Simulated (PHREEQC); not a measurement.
A solution holds 6.8 mmol/kgw KCl, 8.8 mmol/kgw CaCl2 and 11 mmol/kgw NaCl, at 25 °C. Closed to the air; pH follows from the charge balance.

Equilibrium calculation in PHREEQC: Pitzer model, pitzer.dat.

Give the saturation index SI = log(IAP/K) of Halite (NaCl), Sylvite (KCl), before anything precipitates. Which could form?

Halite -5.16; Sylvite -4.69. All of them are undersaturated.

A positive SI says that a solid can form, not how fast.
